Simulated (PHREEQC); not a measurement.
1.6 g of hydrous ferric oxide (600 m²/g; 0.2 weak and 0.005 strong sites per Fe, Dzombak-Morel constants, diffuse double layer) in 1 kg of water with 0.3 mol/kgw of an inert sodium salt and 0.029 mmol/kgw CuSO4 and 0.61 mmol/kgw SrCl2, at 25 °C; the pH is set by adding NaOH or the inert anion's acid. Oxygen is held at 0.21 atm. The system is closed to CO2. No solid was allowed to form.

Model: ion-association model, wateq4f.dat, run in PHREEQC.

| pH | S sorbed (%) | Cu sorbed (%) | Sr sorbed (%) | surface charge σ (C/m²) | surface potential ψ (mV) |
|---|---|---|---|---|---|
| 3 | 97.0 | 0.1 | 0.0 | 0.362 | 124 |
| 3.67 | 96.8 | 2.6 | 0.0 | 0.354 | 123 |
| 4.33 | 96.0 | 32.2 | 0.0 | 0.327 | 119 |
| 5 | 92.5 | 88.1 | 0.0 | 0.266 | 109 |
| 5.67 | 79.3 | 99.1 | 0.1 | 0.189 | 92 |
| 6.33 | 45.1 | 99.9 | 0.5 | 0.121 | 71 |
| 7 | 11.7 | 100.0 | 2.8 | 0.068 | 47 |
| 7.67 | 1.8 | 100.0 | 8.9 | 0.028 | 22 |
| 8.33 | 0.2 | 100.0 | 17.3 | -0.006 | -5 |
| 9 | 0.0 | 99.9 | 44.5 | -0.038 | -29 |
| 9.67 | 0.0 | 99.8 | 83.4 | -0.072 | -49 |
| 10.33 | 0.0 | 99.5 | 97.2 | -0.118 | -70 |
| 11 | 0.0 | 98.0 | 99.4 | -0.173 | -88 |

The database's constant for dissolved Cu(OH)2 is higher than later reviews accept. The oxide is taken as insoluble; below pH 4 it would dissolve.
